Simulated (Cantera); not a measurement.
A perfectly stirred reactor is fed with C2H6 : O2 : N2 = 0.0022 : 0.0037 : 1 (molar parts), equivalence ratio 2.1, at 10.0 bar; it is held at 1125 K, and followed from long to short residence time.

Detailed kinetics in Cantera: GRI-Mech 3.0 (53 species, 325 reactions).

Problem. What does this change do: pressure from 10.0 bar to 1.00 bar?

Solution. 
```
quantity                  before     after
----------------------  --------  --------
x(C2H6) at τ = 9.10 s    2.04e-5   1.82e-5
x(O2) at τ = 9.10 s      7.33e-5  0.000202
x(H2) at τ = 9.10 s      0.00235   0.00272
x(CO2) at τ = 9.10 s     0.00110  0.000633
x(H2O2) at τ = 9.10 s    1.13e-9  5.28e-10
x(C2H6) at τ = 0.130 s  0.000151  0.000236
x(O2) at τ = 0.130 s    0.000665   0.00165
x(H2) at τ = 0.130 s     0.00177   0.00209
x(CO2) at τ = 0.130 s   0.000484  0.000162
x(H2O2) at τ = 0.130 s   1.00e-7   2.68e-8
```
